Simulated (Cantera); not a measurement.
Cantera with NASA thermochemical tables; ideal gases at 1 bar, condensed phases pure. Values are per mole of reaction as written; species without (g) are pure solids or liquids, kept so even where they would boil at 1 bar.

### Question
Between 398 and 748 K, where is each reaction favourable under standard conditions?
- 2 H(g) + 2 NH₃(g) + Cl₂(g) → 2 NH₄Cl

### Answer
- 2 H(g) + 2 NH₃(g) + Cl₂(g) → 2 NH₄Cl: ΔG° is -716 kJ at 398 K and -503 kJ at 748 K; it stays negative (K > 1). ΔH° is -948 kJ and ΔS° -595 J/K at 748 K.
